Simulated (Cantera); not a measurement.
Feed: 1 mol CH3SiCl3, a varied amount of H2, at 133 Pa.

Points: T (K) = 1200, 1300, 1400, 1500, 1600, 1700, 1800, 1900, 2000, 2100, 2200, 2300, 2400, 2500; n(H2) (mol) = 2.4, 4.1, 7.2, 12, 21, 37, 64, 110, 190, 330, 580.

Cantera's Mixture.equilibrate('TP', solver="vcs", rtol=1e-11, max_steps=5000) on the NASA tables stopped like this:

```
ERROR: FAILURE its = 5001!

*******************************************************************************
CanteraError thrown by MultiPhase::equilibrate:
VCS solver failed. Return code: -1
*******************************************************************************
```

Task: What got this run through?

Result: This is not unique; one that fits is The failure is numerical, not chemical. The same input converged with solver="gibbs", rtol=1e-10, max_steps=50000, and the result passed a check of the equilibrium conditions:
```
   1200        2.4  C(gr) + SiC(b)
   1200        4.1  C(gr) + SiC(b)
   1200        7.2  C(gr) + SiC(b)
   1200         12  C(gr) + SiC(b)
   1200         21  C(gr) + SiC(b)
   1200         37  C(gr) + SiC(b)
   1200         64  SiC(b)
   1200        110  SiC(b)
   1200        190  SiC(b)
   1200        330  SiC(b)
   1200        580  SiC(b)
   1300        2.4  C(gr) + SiC(b)
   1300        4.1  C(gr) + SiC(b)
   1300        7.2  C(gr) + SiC(b)
   1300         12  C(gr) + SiC(b)
   1300         21  C(gr) + SiC(b)
   1300         37  C(gr) + SiC(b)
   1300         64  C(gr) + SiC(b)
   1300        110  SiC(b)
   1300        190  SiC(b)
   1300        330  SiC(b)
   1300        580  SiC(b)
   1400        2.4  C(gr) + SiC(b)
   1400        4.1  C(gr) + SiC(b)
   1400        7.2  C(gr) + SiC(b)
   1400         12  C(gr) + SiC(b)
   1400         21  C(gr) + SiC(b)
   1400         37  C(gr) + SiC(b)
   1400         64  C(gr) + SiC(b)
   1400        110  SiC(b)
   1400        190  SiC(b)
   1400        330  SiC(b)
   1400        580  SiC(b)
   1500        2.4  C(gr) + SiC(b)
   1500        4.1  C(gr) + SiC(b)
   1500        7.2  C(gr) + SiC(b)
   1500         12  C(gr) + SiC(b)
   1500         21  C(gr) + SiC(b)
   1500         37  C(gr) + SiC(b)
   1500         64  C(gr) + SiC(b)
   1500        110  SiC(b)
   1500        190  SiC(b)
   1500        330  SiC(b)
   1500        580  SiC(b)
   1600        2.4  C(gr) + SiC(b)
   1600        4.1  C(gr) + SiC(b)
   1600        7.2  C(gr) + SiC(b)
   1600         12  C(gr) + SiC(b)
   1600         21  C(gr) + SiC(b)
   1600         37  C(gr) + SiC(b)
   1600         64  C(gr) + SiC(b)
   1600        110  SiC(b)
   1600        190  SiC(b)
   1600        330  SiC(b)
   1600        580  SiC(b)
   1700        2.4  C(gr) + SiC(b)
   1700        4.1  C(gr) + SiC(b)
   1700        7.2  C(gr) + SiC(b)
   1700         12  C(gr) + SiC(b)
   1700         21  C(gr) + SiC(b)
   1700         37  C(gr) + SiC(b)
   1700         64  SiC(b)
   1700        110  SiC(b)
   1700        190  SiC(b)
   1700        330  SiC(b)
   1700        580  SiC(b)
   1800        2.4  C(gr) + SiC(b)
   1800        4.1  C(gr) + SiC(b)
   1800        7.2  C(gr) + SiC(b)
   1800         12  C(gr) + SiC(b)
   1800         21  C(gr) + SiC(b)
   1800         37  C(gr) + SiC(b)
   1800         64  SiC(b)
   1800        110  SiC(b)
   1800        190  SiC(b)
   1800        330  SiC(b)
   1800        580  SiC(b)
   1900        2.4  C(gr) + SiC(b)
   1900        4.1  C(gr) + SiC(b)
   1900        7.2  C(gr) + SiC(b)
   1900         12  C(gr) + SiC(b)
   1900         21  C(gr) + SiC(b)
   1900         37  C(gr) + SiC(b)
   1900         64  SiC(b)
   1900        110  SiC(b)
   1900        190  SiC(b)
   1900        330  SiC(b)
   1900        580  SiC(b)
   2000        2.4  C(gr) + SiC(b)
   2000        4.1  C(gr) + SiC(b)
   2000        7.2  C(gr) + SiC(b)
   2000         12  C(gr) + SiC(b)
   2000         21  C(gr) + SiC(b)
   2000         37  C(gr) + SiC(b)
   2000         64  C(gr) + SiC(b)
   2000        110  C(gr) + SiC(b)
   2000        190  C(gr) + SiC(b)
   2000        330  C(gr) + SiC(b)
   2000        580  C(gr)
   2100        2.4  C(gr) + SiC(b)
   2100        4.1  C(gr) + SiC(b)
   2100        7.2  C(gr) + SiC(b)
   2100         12  C(gr) + SiC(b)
   2100         21  C(gr) + SiC(b)
   2100         37  C(gr) + SiC(b)
   2100         64  C(gr) + SiC(b)
   2100        110  C(gr)
   2100        190  C(gr)
   2100        330  gas only
   2100        580  gas only
   2200        2.4  C(gr) + SiC(b)
   2200        4.1  C(gr) + SiC(b)
   2200        7.2  C(gr) + SiC(b)
   2200         12  C(gr) + SiC(b)
   2200         21  C(gr)
   2200         37  C(gr)
   2200         64  C(gr)
   2200        110  C(gr)
   2200        190  gas only
   2200        330  gas only
   2200        580  gas only
   2300        2.4  C(gr)
   2300        4.1  C(gr)
   2300        7.2  C(gr)
   2300         12  C(gr)
   2300         21  C(gr)
   2300         37  C(gr)
   2300         64  C(gr)
   2300        110  gas only
   2300        190  gas only
   2300        330  gas only
   2300        580  gas only
   2400        2.4  C(gr)
   2400        4.1  C(gr)
   2400        7.2  C(gr)
   2400         12  C(gr)
   2400         21  C(gr)
   2400         37  C(gr)
   2400         64  gas only
   2400        110  gas only
   2400        190  gas only
   2400        330  gas only
   2400        580  gas only
   2500        2.4  C(gr)
   2500        4.1  C(gr)
   2500        7.2  C(gr)
   2500         12  C(gr)
   2500         21  C(gr)
   2500         37  gas only
   2500         64  gas only
   2500        110  gas only
   2500        190  gas only
   2500        330  gas only
   2500        580  gas only
```

The gas is ideal and each condensed phase is pure. The feed counts by its element totals alone. The tables' values for SiCl3 are old estimates.
